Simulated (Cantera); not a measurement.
Input: 1 mol SiO2, 480 mol H2, 1.1 mol N2.

Cantera equilibrium calculation (NASA polynomials, part measured and part estimated; ideal gas, pure solids and liquids). Candidate condensed phases: H2O, Si, SiO2, Si2N2O, Si3N4; 35 gas species. N2 is the only nitrogen source here; it is nearly inert below about 1500 K, so the nitride shown seldom forms there in practice. Mutual solubility and eutectic melting of coexisting phases are not modelled. The tables hold silica as quartz up to 1696 K and as liquid above; real silica turns to tridymite and cristobalite and melts near 1996 K. The numbers say what is thermodynamically allowed, not how fast it happens.

**Question.** What condenses at these points (T in °C, P in Pa): (1277, 10); (1327, 130); (1277, 1700); (1377, 77000); (927, 280000); (1127, 22000)?

**Answer.** 
```tsv
T (°C)	P in Pa	condensed phases	Si condensed (%)
1277	10	gas only	0.0
1327	130	gas only	0.0
1277	1700	SiO2	69.3
1377	77000	SiO2	83.8
927	280000	SiO2 + Si2N2O	100.0
1127	22000	SiO2 + Si2N2O	99.7
```
